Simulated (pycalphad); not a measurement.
An equivalent pycalphad script:

```python
from pycalphad import Database, equilibrium, calculate, variables as v
import numpy as np
db = Database('COST507.tdb')
comps = ['AL', 'SI', 'C', 'VA']
phases = ['AL4C3', 'AL4SIC4', 'AL8SIC7', 'CSI', 'DIAMOND_A4', 'FCC_A1', 'GRAPHITE', 'LIQUID']
eq = equilibrium(db, comps, phases, {v.X('SI'): 0.013, v.X('C'): 0.0078, v.T: np.arange(1850, 499, -40), v.P: 101325, v.N: 1}, output=['HM', 'SM'])
```

Source of the numbers: pycalphad with the COST 507 light-alloy database (1999); pressure 1 atm. The data set is of 1999 and partly superseded. Phase fractions are per mole of atoms.

Results at three of the temperatures:

```
T = 1370.00 K, P = 101325 Pa, N = 1 mol of atoms
G = -72370 J/mol, H = 42106 J/mol, S = 83.56 J/(mol K)  (SER reference)
chemical potentials (J/mol): Al -72016, Si -101574, C -68214
phase             fraction      x(Al)      x(Si)       x(C)
LIQUID              0.9818     0.9868     0.0132   1.78e-05
AL4C3               0.0182     0.5709   0.000491     0.4286
```

```
T = 1130.00 K, P = 101325 Pa, N = 1 mol of atoms
G = -53023 J/mol, H = 34523 J/mol, S = 77.47 J/(mol K)  (SER reference)
chemical potentials (J/mol): Al -52630, Si -72957, C -69144
phase             fraction      x(Al)      x(Si)       x(C)
LIQUID              0.9818     0.9868     0.0132   1.72e-07
AL4C3               0.0182     0.5710   0.000401     0.4286
```

```
T = 530.00 K, P = 101325 Pa, N = 1 mol of atoms
G = -17222 J/mol, H = 5379 J/mol, S = 42.64 J/(mol K)  (SER reference)
chemical potentials (J/mol): Al -16850, Si -11539, C -73424
phase             fraction      x(Al)      x(Si)       x(C)
FCC_A1              0.9705     0.9997   0.000252      1e-14
AL8SIC7             0.0178     0.5000     0.0625     0.4375
DIAMOND_A4          0.0116    5.7e-11     1.0000      1e-14
```

Changes of the phase set, refined by bisection:

```csv
T (K),phases above,phases below
982.2,AL4C3 + liquid,AL4C3 + AL8SIC7 + liquid
967.8,AL4C3 + AL8SIC7 + liquid,AL8SIC7 + liquid
926.1,AL8SIC7 + liquid,AL8SIC7 + fcc + liquid
877.7,AL8SIC7 + fcc + liquid,AL4SIC4 + fcc + liquid
869.3,AL4SIC4 + fcc + liquid,AL4SIC4 + fcc
816.1,AL4SIC4 + fcc,AL4SIC4 + diamond (Si) + fcc
698 ± 1,AL4SIC4 + diamond (Si) + fcc,AL8SIC7 + diamond (Si) + fcc
```

Database names, with the compositions (at.%) that they take in these runs: AL4C3: Al 57 C 43; AL8SIC7: Al 50 C 44 Si 6; AL4SIC4: Al 44 C 44 Si 11. FCC_A1 is fcc; DIAMOND_A4 is diamond (Si).
